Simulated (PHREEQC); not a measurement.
Part of a PHREEQC output (ion-association model, wateq4f.dat) (species under 1e-09 mol/kgw left out):

```
Initial solution 1.

-----------------------------Solution composition------------------------------

	Elements           Molality       Moles

	B                 2.300e-03   2.300e-03
	C(4)              1.557e-05   1.557e-05  Equilibrium with CO2(g)
	Cl                5.500e-03   5.500e-03
	Cu(2)             2.100e-03   2.100e-03
	F                 9.200e-03   9.200e-03
	Na                1.300e-03   1.300e-03

----------------------------Description of solution----------------------------

                                       pH  =   2.651      Charge balance
                                       pe  =   4.000
                        Activity of water  =   1.000
                 Ionic strength (mol/kgw)  =   9.963e-03
                       Mass of water (kg)  =   1.000e+00
                 Total alkalinity (eq/kg)  =  -9.200e-03
                       Total CO2 (mol/kg)  =   1.557e-05
                       Temperature (°C)  =  20.00
                  Electrical balance (eq)  =   3.657e-13
 Percent error, 100*(Cat-|An|)/(Cat+|An|)  =   0.00
                               Iterations  =  10
                                  Total H  = 1.110204e+02
                                  Total O  = 5.550910e+01

----------------------------Distribution of species----------------------------

                                               Log       Log       Log    mole V
   Species          Molality    Activity  Molality  Activity     Gamma  cm³/mol

   H+              2.443e-03   2.233e-03    -2.612    -2.651    -0.039      0.00
   H2O             5.551e+01   9.997e-01     1.744    -0.000     0.000     18.05
B             2.300e-03
   BF4-            1.224e-03   1.099e-03    -2.912    -2.959    -0.047     (0)
   H3BO3           8.561e-04   8.581e-04    -3.067    -3.066     0.001     (0)
   BF3OH-          1.537e-04   1.380e-04    -3.813    -3.860    -0.047     (0)
   BF2(OH)2-       6.573e-05   5.903e-05    -4.182    -4.229    -0.047     (0)
   BF(OH)3-        3.137e-07   2.817e-07    -6.504    -6.550    -0.047     (0)
C(4)          1.557e-05
   CO2             1.556e-05   1.560e-05    -4.808    -4.807     0.001     (0)
   HCO3-           3.200e-09   2.899e-09    -8.495    -8.538    -0.043     (0)
   CuHCO3+         2.248e-09   2.030e-09    -8.648    -8.693    -0.044     (0)
Cl            5.500e-03
   Cl-             5.484e-03   4.942e-03    -2.261    -2.306    -0.045     (0)
   CuCl+           1.606e-05   1.449e-05    -4.794    -4.839    -0.045     (0)
   CuCl2           3.631e-08   3.639e-08    -7.440    -7.439     0.001     (0)
Cu(2)         2.100e-03
   Cu+2            2.061e-03   1.397e-03    -2.686    -2.855    -0.169     (0)
   CuF+            2.337e-05   2.110e-05    -4.631    -4.676    -0.044     (0)
   CuCl+           1.606e-05   1.449e-05    -4.794    -4.839    -0.045     (0)
   CuCl2           3.631e-08   3.639e-08    -7.440    -7.439     0.001     (0)
   CuOH+           6.932e-09   6.254e-09    -8.159    -8.204    -0.045     (0)
   CuHCO3+         2.248e-09   2.030e-09    -8.648    -8.693    -0.044     (0)
F             9.200e-03
   HF              2.658e-03   2.664e-03    -2.575    -2.574     0.001     (0)
   BF4-            1.224e-03   1.099e-03    -2.912    -2.959    -0.047     (0)
   F-              9.654e-04   8.698e-04    -3.015    -3.061    -0.045     (0)
   BF3OH-          1.537e-04   1.380e-04    -3.813    -3.860    -0.047     (0)
   BF2(OH)2-       6.573e-05   5.903e-05    -4.182    -4.229    -0.047     (0)
   CuF+            2.337e-05   2.110e-05    -4.631    -4.676    -0.044     (0)
   H2F2            2.206e-05   2.211e-05    -4.656    -4.655     0.001     (0)
   HF2-            9.464e-06   8.527e-06    -5.024    -5.069    -0.045     (0)
   NaF             5.865e-07   5.878e-07    -6.232    -6.231     0.001     (0)
   BF(OH)3-        3.137e-07   2.817e-07    -6.504    -6.550    -0.047     (0)
Na            1.300e-03
   Na+             1.299e-03   1.175e-03    -2.886    -2.930    -0.044     (0)
   NaF             5.865e-07   5.878e-07    -6.232    -6.231     0.001     (0)

------------------------------Saturation indices-------------------------------

  Phase               SI** log IAP   log K(293 K,   1 atm)

  Atacamite        -7.64     -0.06    7.57  Cu2(OH)3Cl
  Azurite         -19.17    -15.04    4.14  Cu3(OH)2(CO3)2
  CO2(g)           -3.40     -4.81   -1.41  CO2
  Cu(OH)2          -6.38      2.45    8.83  Cu(OH)2
  CuCO3            -9.49    -19.12   -9.63  CuCO3
  CuF2             -8.52     -8.98   -0.45  CuF2
  CuF2:2H2O        -4.47     -8.98   -4.50  CuF2:2H2O
  H2(g)           -13.30    -16.43   -3.13  H2
  H2O(g)           -1.64     -0.00    1.64  H2O
  Halite           -6.81     -5.24    1.57  NaCl
  Malachite       -11.69     -6.29    5.40  Cu2(OH)2CO3
  Melanothallite  -11.35     -7.47    3.88  CuCl2
  Nahcolite       -10.87    -11.47   -0.59  NaHCO3
  Natron          -20.62    -22.12   -1.51  Na2CO3:10H2O
  O2(g)           -58.31    -61.16   -2.85  O2
  Tenorite         -5.36      2.45    7.81  CuO
  Thermonatrite   -22.28    -22.12    0.16  Na2CO3:H2O
  Trona           -33.02    -33.59   -0.57  NaHCO3:Na2CO3:2H2O

**For a gas, SI = log10(fugacity). Fugacity = pressure * phi / 1 atm.
  For ideal gases, phi = 1.
```

Task: What share of the B does its main species hold, and what mean charge does dissolved B carry?

Result: BF4- holds 53 % of the B; over all its species the charge per B is -0.63.

This is a speciation only: nothing precipitates in the calculation. Real BF4- forms and hydrolyses slowly; the run takes it at equilibrium. Rows of some solids may be left out of the saturation table. The pe isn't typed and stays at its default of 4, so the indices of metals, sulfur and redox gases mean little.
